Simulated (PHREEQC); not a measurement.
Spent oxide etchant: an equilibrium model

Solution (35 °C): 0.0044 mol HF, 5.3e-05 mol H2SiF6, 0.24 mol H3PO4 and 0.0083 mol H2SO4 per kg of water. Closed to the air; pH follows from the charge balance.

Model: ion-association model, wateq4f.dat, run in PHREEQC.

Question: Give the saturation index SI = log(IAP/K) of SiO2(a) (SiO2), Quartz (SiO2), Chalcedony (SiO2), before anything precipitates. Which could form?

Answer: SiO2(a) -1.72; Quartz -0.52; Chalcedony -0.91. All of them are undersaturated. (pH 1.39.)

H3PO4, which wateq4f.dat lacks, is added to it with the constant of phreeqc.dat. SiF6-2 is the database's only silicon fluoride.
